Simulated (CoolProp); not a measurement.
A simple Rankine cycle with acetone: condensing at 323.15 K, boiler at 2.27 MPa, turbine inlet 466.2 K, turbine efficiency 0.85, pump efficiency 0.7, no recuperator. Each further row changes one setting.

Model: reference Helmholtz-energy equation of state, Lemmon 2006, in CoolProp. It is a short technical equation, of lower accuracy than the large ones.

```json
[
 {"case": "as stated", "thermal efficiency (%)": "19.7", "net work (kJ/kg)": "128", "heat in (kJ/kg)": "650", "turbine exit temperature (K)": "332.6", "volume ratio over the turbine": "28.6"},
 {"case": "turbine inlet 486.2 K", "thermal efficiency (%)": "20.1", "net work (kJ/kg)": "142", "heat in (kJ/kg)": "704", "turbine exit temperature (K)": "358.6", "volume ratio over the turbine": "…"},
 {"case": "condensing temperature 315.15 K", "thermal efficiency (%)": "20.7", "net work (kJ/kg)": "…", "heat in (kJ/kg)": "668", "turbine exit temperature (K)": "323.8", "volume ratio over the turbine": "37.6"},
 {"case": "boiler pressure 1.59 MPa", "thermal efficiency (%)": "18.5", "net work (kJ/kg)": "127", "heat in (kJ/kg)": "686", "turbine exit temperature (K)": "356.5", "volume ratio over the turbine": "…"},
 {"case": "turbine efficiency 0.75", "thermal efficiency (%)": "…", "net work (kJ/kg)": "112", "heat in (kJ/kg)": "650", "turbine exit temperature (K)": "…", "volume ratio over the turbine": "…"}
]
```

Problem. Some entries are withheld; supply them.

Solution. 
- turbine inlet 486.2 K, volume ratio over the turbine: 27.1
- condensing temperature 315.15 K, net work (kJ/kg): 139
- boiler pressure 1.59 MPa, volume ratio over the turbine: 18.3
- turbine efficiency 0.75, thermal efficiency (%): 17.3
- turbine efficiency 0.75, turbine exit temperature (K): 342.8
- turbine efficiency 0.75, volume ratio over the turbine: 29.7
